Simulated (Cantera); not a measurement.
## Stirred combustor or abatement burner

A perfectly stirred reactor is fed with C2H6 : O2 : N2 = 1 : 6.73 : 25.3 (molar parts), equivalence ratio 0.52, at 5.00 bar; it is adiabatic with a 550 K inlet, and is followed from long to short residence time, starting on the burning branch (τ in s: 0.028, 0.014, 0.0072, 0.0036, 0.0018, 0.00091, 0.00046, 0.00023, 0.00012, 5.8e-05).

Model: GRI-Mech 3.0 (53 species, 325 reactions), integrated in Cantera.

| τ (s) | T (K) | x C2H6 | x O2 | x CO2 | x C2H2 | x HO2 | x H |
|---|---|---|---|---|---|---|---|
| 0.028 | 1741 | 2.10e-6 | 0.0963 | 0.0593 | 3.05e-6 | 2.79e-6 | 3.21e-6 |
| 0.014 | 1738 | 3.44e-6 | 0.0964 | 0.0591 | 4.00e-6 | 4.23e-6 | 6.01e-6 |
| 0.0072 | 1735 | 5.45e-6 | 0.0965 | 0.0588 | 5.01e-6 | 6.39e-6 | 1.11e-5 |
| 0.0036 | 1729 | 8.81e-6 | 0.0967 | 0.0582 | 6.14e-6 | 9.90e-6 | 2.07e-5 |
| 0.0018 | 1721 | 1.43e-5 | 0.0971 | 0.0574 | 7.29e-6 | 1.54e-5 | 3.83e-5 |
| 0.00091 | 1708 | 2.36e-5 | 0.0977 | 0.0560 | 8.46e-6 | 2.37e-5 | 6.80e-5 |
| 0.00046 | 1687 | 4.05e-5 | 0.0988 | 0.0537 | 9.79e-6 | 3.72e-5 | 0.000115 |
| 0.00023 | 1648 | 7.91e-5 | 0.101 | 0.0492 | 1.21e-5 | 6.21e-5 | 0.000179 |
| 0.00012 | 550 | 0.0303 | 0.204 | <1e-12 | <1e-12 | <1e-12 | <1e-12 |
| 5.8e-5 | 550 | 0.0303 | 0.204 | <1e-12 | <1e-12 | <1e-12 | <1e-12 |
x: mole fraction; the columns are a selection and need not sum to one.
